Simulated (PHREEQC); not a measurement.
Predominance of As at 25 °C: total As 5e-06 mol/kgw, in an inert sodium salt; pH is set by adding NaOH or an inert acid, and the ionic strength runs from 0.010 to 0.15 mol/kgw over the map. No CO2 enters from the air. The second axis is pe, inside the stability field of water, with full redox equilibrium. Solids allowed: Arsenolite, As_native. Others were left out.  Each point names the form that holds most of the As.

Computed with PHREEQC (ion-association model, wateq4f.dat).

Task: At pe = -4, how does the predominant form change with pH (grid from 5 to 13, step 1)?

Result: As_native (solid) at pH 5 to 6; H3AsO3 (aq) at pH 7 to 9; HAsO4-2 at pH 10 to 11; AsO4-3 at pH 12 to 13.

Task: At pe = -10, how does the predominant form change with pH (grid from 11 to 13, step 1)?

Result: As_native (solid) at pH 11; H2AsO3- at pH 12; AsO4-3 at pH 13.

Phases and species missing from the database can't appear, and slow reactions may keep a real system off this map.
